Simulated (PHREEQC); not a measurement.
Part of a PHREEQC output (ion-association model, phreeqc.dat) (species under 1e-09 mol/kgw left out):

```
Initial solution 1.

-----------------------------Solution composition------------------------------

	Elements           Molality       Moles

	F                 4.300e-02   4.300e-02
	Na                2.400e-01   2.400e-01

----------------------------Description of solution----------------------------

                                       pH  =  13.133      Charge balance
                                       pe  =   4.000
    Specific Conductance (µS/cm,  25°C)  = 41156
                        Density (g/cm³)  =   1.00760
                               Volume (L)  =   1.00207
                        Activity of water  =   0.992
                 Ionic strength (mol/kgw)  =   2.373e-01
                       Mass of water (kg)  =   1.000e+00
                 Total alkalinity (eq/kg)  =   1.970e-01
                       Temperature (°C)  =  25.00
                  Electrical balance (eq)  =  -1.151e-12
 Percent error, 100*(Cat-|An|)/(Cat+|An|)  =  -0.00
                               Iterations  =  11
                                  Total H  = 1.112094e+02
                                  Total O  = 5.570322e+01

----------------------------Distribution of species----------------------------

                                               Log       Log       Log    mole V
   Species          Molality    Activity  Molality  Activity     Gamma  cm³/mol

   OH-             1.970e-01   1.365e-01    -0.706    -0.865    -0.159     -3.42
   H2O             5.551e+01   9.919e-01     1.744    -0.004     0.000     18.07
F             4.300e-02
   F-              4.033e-02   2.795e-02    -1.394    -1.554    -0.159     -0.89
   NaF             2.674e-03   2.824e-03    -2.573    -2.549     0.024      7.26
Na            2.400e-01
   Na+             2.373e-01   1.756e-01    -0.625    -0.756    -0.131     -0.88
   NaF             2.674e-03   2.824e-03    -2.573    -2.549     0.024      7.26

------------------------------Saturation indices-------------------------------

  Phase               SI** log IAP   log K(298 K,   1 atm)

  H2(g)           -34.32    -37.42   -3.10  H2
  H2O(g)           -1.51     -0.00    1.50  H2O
  O2(g)           -14.66    -17.55   -2.89  O2

**For a gas, SI = log10(fugacity). Fugacity = pressure * phi / 1 atm.
  For ideal gases, phi = 1.
```

Q: What share of the F does its main species hold, and what mean charge does dissolved F carry?

A: F- holds 94 % of the F; over all its species the charge per F is -0.94.

No solid was allowed to form. Rows of some solids may be left out of the saturation table. The pe isn't typed and stays at its default of 4, so the indices of metals, sulfur and redox gases mean little.
